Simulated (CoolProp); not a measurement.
The fluid at 298.15 K and 0.175 MPa is throttled through a valve to 0.0827 MPa with no heat exchange. The same conditions are run with several fluids, on thermodynamics alone (safety and materials aside).

The numbers come from the reference Helmholtz-energy equation of state of each fluid (benzene: Thol 2012; n-dodecane: Lemmon 2004; dimethyl carbonate: Zhou 2011; dodecamethylcyclohexasiloxane (D6): Colonna 2008; cyclohexane: Zhou 2014) in CoolProp.

| fluid | final density (kg/m³) |
|---|---|
| benzene | ___ |
| n-dodecane | ___ |
| dimethyl carbonate | ___ |
| dodecamethylcyclohexasiloxane (D6) | ___ |
| cyclohexane | ___ |

Complete the blanks.


- benzene, final density (kg/m³): 873
- n-dodecane, final density (kg/m³): 746
- dimethyl carbonate, final density (kg/m³): 1060
- dodecamethylcyclohexasiloxane (D6), final density (kg/m³): 968
- cyclohexane, final density (kg/m³): 774
